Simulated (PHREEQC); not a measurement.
PHREEQC input (ion-association model, phreeqc.dat):

```
SOLUTION 1
  temp 20
  pressure 500
  units mol/kgw
  pH 7 charge
  S(-2) 0.01
  Cl 0.17419
  Na 0.00019
  Fe(2) 0.087
END
```

Output (species under 1e-12 mol/kgw left out):

```
Initial solution 1.

-----------------------------Solution composition------------------------------

	Elements           Molality       Moles

	Cl                1.742e-01   1.742e-01
	Fe(2)             8.700e-02   8.700e-02
	Na                1.900e-04   1.900e-04
	S(-2)             1.000e-02   1.000e-02

----------------------------Description of solution----------------------------

                                       pH  =   3.330      Charge balance
                                       pe  =   4.000
    Specific Conductance (µS/cm,  20°C)  = 13862
                        Density (g/cm³)  =   1.02974
                               Volume (L)  =   0.98217
                        Activity of water  =   0.995
                 Ionic strength (mol/kgw)  =   2.494e-01
                       Mass of water (kg)  =   1.000e+00
                 Total alkalinity (eq/kg)  =  -2.152e-13
                       Temperature (°C)  =  20.00
                           Pressure (atm)  = 500.00
                  Electrical balance (eq)  =   2.693e-10
 Percent error, 100*(Cat-|An|)/(Cat+|An|)  =   0.00
                               Iterations  =   8
                                  Total H  = 1.110324e+02
                                  Total O  = 5.550622e+01

----------------------------Distribution of species----------------------------

                                               Log       Log       Log    mole V
   Species          Molality    Activity  Molality  Activity     Gamma  cm³/mol

   H+              5.885e-04   4.677e-04    -3.230    -3.330    -0.100      0.00
   OH-             3.108e-11   2.166e-11   -10.507   -10.664    -0.157     -1.44
   H2O             5.551e+01   9.955e-01     1.744    -0.002     0.000     17.66
Cl            1.742e-01
   Cl-             1.685e-01   1.191e-01    -0.774    -0.924    -0.151     18.63
   FeCl+           5.739e-03   4.277e-03    -2.241    -2.369    -0.128     (0)
Fe(2)         8.700e-02
   Fe+2            8.097e-02   2.571e-02    -1.092    -1.590    -0.498    -18.04
   FeCl+           5.739e-03   4.277e-03    -2.241    -2.369    -0.128     (0)
   Fe(HS)2         2.919e-04   3.092e-04    -3.535    -3.510     0.025     (0)
   Fe(HS)3-        2.001e-07   1.491e-07    -6.699    -6.826    -0.128     (0)
   FeOH+           1.605e-08   1.174e-08    -7.795    -7.930    -0.136     (0)
Na            1.900e-04
   Na+             1.900e-04   1.416e-04    -3.721    -3.849    -0.128      0.25
S(-2)         1.000e-02
   H2S             9.411e-03   9.968e-03    -2.026    -2.001     0.025     36.37
   Fe(HS)2         2.919e-04   3.092e-04    -3.535    -3.510     0.025     (0)
   HS-             4.112e-06   2.865e-06    -5.386    -5.543    -0.157     21.00
   Fe(HS)3-        2.001e-07   1.491e-07    -6.699    -6.826    -0.128     (0)

------------------------------Saturation indices-------------------------------

  Phase               SI** log IAP   log K(293 K, 500 atm)

  FeS(ppt)          0.14     -3.80   -3.94  FeS
  H2(g)           -14.70    -18.04   -3.34  H2
  H2O(g)           -1.48     -0.00    1.47  H2O
  H2S(g)           -0.68     -8.87   -8.19  H2S
  Halite           -6.41     -4.77    1.64  NaCl
  Mackinawite       0.69     -3.80   -4.49  FeS
  O2(g)           -55.28    -58.40   -3.12  O2
  Pyrite           20.61      1.98  -18.62  FeS2
  Sulfur            7.99     12.66    4.67  S

**For a gas, SI = log10(fugacity). Fugacity = pressure * phi / 1 atm.
  For ideal gases, phi = 1.
```

No solid was allowed to form. Examples of supersaturated solids here: Mackinawite. Others may be too. Under pressure, the constants of complexes without a molar volume in the database are unreliable. Rows of some solids may be left out of the saturation table. The pe isn't typed and stays at its default of 4, so the indices of metals, sulfur and redox gases mean little. Solids without a molar volume get a wrong pressure term in the table.
